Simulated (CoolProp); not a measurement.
A single-stage vapour-compression cycle with the fluid: evaporating at 210.15 K (dew point), condensing at 257.15 K (bubble point), superheat 10 K, subcooling 8 K, compressor efficiency 0.8, no pressure losses. The same conditions are run with several fluids, on thermodynamics alone (safety and materials aside).

Model: reference Helmholtz-energy equation of state of each fluid (hydrogen sulfide: Lemmon 2006; CH3F (R41): Lemmon 2006; hydrogen chloride: Thol 2018; R13: Platzer 1990; R1123: Akasaka 2020; C3F8 (R218): Lemmon 2006), in CoolProp. The equations of Platzer and Polt are older, rougher fits.

| fluid | cooling COP | pressure ratio | discharge temperature (K) | refrigerating effect (kJ/kg) | volumetric capacity (kJ/m³) |
|---|---|---|---|---|---|
| hydrogen sulfide | 2.91 | ? | 388.0 | 481 | 805 |
| CH3F (R41) | ? | 5.84 | 351.7 | 393 | 1710 |
| hydrogen chloride | 2.79 | 5.44 | 385.3 | 360 | 2310 |
| R13 | 2.90 | 5.21 | 294.6 | ? | 1610 |
| R1123 | 3.04 | 7.12 | 304.4 | 182 | 778 |
| C3F8 (R218) | 2.99 | 9.17 | 264.7 | 83.2 | ? |

Some entries are withheld; supply them.


- hydrogen sulfide, pressure ratio: 7.10
- CH3F (R41), cooling COP: 2.86
- R13, refrigerating effect (kJ/kg): 107
- C3F8 (R218), volumetric capacity (kJ/m³): 225
